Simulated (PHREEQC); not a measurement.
Make-up at 71 °C: 0.0039 mol/kgw HF, 0.0072 mol/kgw KF, 8.1e-05 mol/kgw H2SiF6 and 0.0016 mol/kgw H3PO4. Closed to the air; pH follows from the charge balance.

Computed with PHREEQC (ion-association model, phreeqc.dat).

Each row changes one thing in this solution. No solid was allowed to form.

```
case                                              pH  ionic strength (mol/kgw)  F- (mol/kgw)  HF (mol/kgw)  H2PO4- (mol/kgw)  HF2- (mol/kgw)
----------------------------------------------  ----  ------------------------  ------------  ------------  ----------------  --------------
as made                                         3.56                   0.00757       0.00572       0.00519           0.00151        0.000130
0.002 mol/kgw H4SiO4 added                      3.69                   0.00807       0.00453       0.00304           0.00153         6.02e-5
H3PO4 from 0.0016 to 0.0008 mol/kgw             3.67                   0.00750       0.00641       0.00453          0.000765        0.000127
H2SiF6 replaced by NH4BF4 at the same molality  3.58                   0.00757       0.00586       0.00509           0.00151        0.000130
0.0069 mol/kgw HBr added                        2.67                   0.00963       0.00138       0.00970           0.00110         5.84e-5
HF replaced by (CH3)4NF at the same molality    4.22                    0.0112       0.00947       0.00185           0.00158         7.67e-5
HF replaced by NaBF4 at the same molality       3.60                    0.0114       0.00652       0.00529           0.00152        0.000151
diluted 2-fold with water                       3.60                   0.00387       0.00307       0.00263          0.000758         3.53e-5
diluted 100-fold with water                     4.36                  0.000116      0.000100       1.57e-5           1.58e-5         6.89e-9
```

Some of these states are supersaturated (in Quartz (slow to form), Chalcedony (slow to form), for instance). Constants without temperature data keep their 25 °C values here. SiF6-2 is the database's only silicon fluoride. Real BF4- forms and hydrolyses slowly; the run takes it at equilibrium.
